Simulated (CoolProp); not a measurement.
A single-stage vapour-compression cycle with the fluid: evaporating at 293.15 K (dew point), condensing at 361.15 K (bubble point), superheat 8 K, subcooling 5 K, compressor efficiency 0.75, no pressure losses. The same conditions are run with several fluids, on thermodynamics alone (safety and materials aside).

Model: reference Helmholtz-energy equation of state of each fluid (carbonyl sulfide: Lemmon 2006; R141b: Lemmon 2006; R1234ze(Z): Akasaka 2019; R1336mzz(Z): McLinden 2020; isobutane: Bücker 2006; n-perfluorobutane: Gao 2022), in CoolProp.

| fluid | cooling COP | pressure ratio | discharge temperature (K) | refrigerating effect (kJ/kg) | volumetric capacity (kJ/m³) |
|---|---|---|---|---|---|
| carbonyl sulfide | 2.10 | 4.17 | 430.2 | 160 | 5030 |
| R141b | 2.59 | 7.89 | 384.2 | 159 | 496 |
| R1234ze(Z) | 2.37 | 6.96 | 378.3 | 130 | 937 |
| R1336mzz(Z) | 2.26 | 8.77 | 361.2 | 97.0 | 396 |
| isobutane | 2.11 | 5.22 | 367.3 | 182 | 1390 |
| n-perfluorobutane | 1.07 | 6.07 | 361.2 | 20.9 | 490 |

The compression ends wet for: R1336mzz(Z); n-perfluorobutane.
